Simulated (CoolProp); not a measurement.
The fluid at 492.57 K and 0.26 MPa expands adiabatically to 0.0194 MPa with isentropic efficiency 0.85. The same conditions are run with several fluids, on thermodynamics alone (safety and materials aside).

The numbers come from the reference Helmholtz-energy equation of state of each fluid (n-nonane: Lemmon 2006; R123: Younglove 1994; isopentane: Lemmon 2006; R11: Jacobsen 1992) in CoolProp.

**Question.** Rank n-nonane, R123, isopentane, R11 by work (kJ/kg), highest first.

**Answer.** isopentane (117), n-nonane (65.5), R11 (58.0), R123 (53.8)

```
fluid       final temperature (K)  final density (kg/m³)
----------  ---------------------  ---------------------
n-nonane                    461.5                  0.653
R123                        426.0                  0.840
isopentane                  442.6                  0.381
R11                         402.7                  0.798
```
